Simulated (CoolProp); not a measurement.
A single-stage vapour-compression cycle with the fluid: evaporating at 247.15 K (dew point), condensing at 313.15 K (bubble point), superheat 2 K, subcooling 5 K, compressor efficiency 0.7, no pressure losses. The same conditions are run with several fluids, on thermodynamics alone (safety and materials aside).

Computed with CoolProp (reference Helmholtz-energy equation of state of each fluid (R1234yf: Lemmon 2022; trans-2-butene: Lemmon 2005; R143a: Lemmon and Jacobsen 2000; R124: de Vries 1995; isobutene: Lemmon 2005; R11: Jacobsen 1992)).

| fluid | cooling COP | pressure ratio | discharge temperature (K) | refrigerating effect (kJ/kg) | volumetric capacity (kJ/m³) |
|---|---|---|---|---|---|
| R1234yf | 1.81 | 8.65 | 326.8 | 100.0 | 681 |
| trans-2-butene | 2.10 | 11.5 | 345.2 | 295 | 260 |
| R143a | 1.78 | 7.28 | 341.6 | 119 | 1330 |
| R124 | 1.96 | 11.0 | 334.0 | 107 | 391 |
| isobutene | 2.06 | 10.4 | 340.6 | 273 | 341 |
| R11 | 2.19 | 15.2 | 367.7 | 147 | 113 |
